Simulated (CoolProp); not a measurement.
A simple Rankine cycle with diethyl ether: condensing at 319.15 K, boiler at 0.917 MPa, turbine inlet 428.6 K, turbine efficiency 0.8, pump efficiency 0.6, no recuperator. Each further row changes one setting.

Model: reference Helmholtz-energy equation of state, Thol 2014, in CoolProp.

```json
[
 {"case": "as stated", "thermal efficiency (%)": "11.0", "net work (kJ/kg)": "59.3", "heat in (kJ/kg)": "537", "turbine exit temperature (K)": "388.7", "volume ratio over the turbine": "___"},
 {"case": "turbine inlet 448.6 K", "thermal efficiency (%)": "10.9", "net work (kJ/kg)": "63.1", "heat in (kJ/kg)": "582", "turbine exit temperature (K)": "409.2", "volume ratio over the turbine": "6.10"},
 {"case": "condensing temperature 311.15 K", "thermal efficiency (%)": "12.2", "net work (kJ/kg)": "68.1", "heat in (kJ/kg)": "556", "turbine exit temperature (K)": "383.6", "volume ratio over the turbine": "___"},
 {"case": "boiler pressure 0.642 MPa", "thermal efficiency (%)": "9.1", "net work (kJ/kg)": "49.5", "heat in (kJ/kg)": "545", "turbine exit temperature (K)": "397.8", "volume ratio over the turbine": "4.24"},
 {"case": "turbine efficiency 0.7", "thermal efficiency (%)": "9.6", "net work (kJ/kg)": "51.6", "heat in (kJ/kg)": "537", "turbine exit temperature (K)": "392.6", "volume ratio over the turbine": "___"}
]
```

Complete the blanks.


- as stated, volume ratio over the turbine: 6.19
- condensing temperature 311.15 K, volume ratio over the turbine: 8.03
- turbine efficiency 0.7, volume ratio over the turbine: 6.25
